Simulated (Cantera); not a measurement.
Source: NASA polynomial tables (part measured, part estimated), evaluated in Cantera. Values are per mole of reaction as written; species without (g) are pure solids or liquids, kept so even where they would boil at 1 bar. TiO: taken at fixed stoichiometry.

Q: Between 448 and 1148 K, where is each reaction favourable under standard conditions?
- 7 TiO = Ti4O7 + 3 Ti
- Ti4O7 + NO2(g) = 4 TiO2 + NO(g)
- 3 TiCl2 + NO(g) = N(g) + 2 TiCl3(g) + TiO(g)

A: 
- 7 TiO = Ti4O7 + 3 Ti: ΔG° is 373 kJ at 448 K and 339 kJ at 1148 K; it stays positive (K < 1). ΔH° is 389 kJ and ΔS° 44 J/K at 1148 K.
- Ti4O7 + NO2(g) = 4 TiO2 + NO(g): ΔG° is -305 kJ at 448 K and -284 kJ at 1148 K; it stays negative (K > 1). ΔH° is -324 kJ and ΔS° -35 J/K at 1148 K.
- 3 TiCl2 + NO(g) = N(g) + 2 TiCl3(g) + TiO(g): ΔG° is 659 kJ at 448 K and 304 kJ at 1148 K; it stays positive (K < 1). ΔH° is 861 kJ and ΔS° 485 J/K at 1148 K.
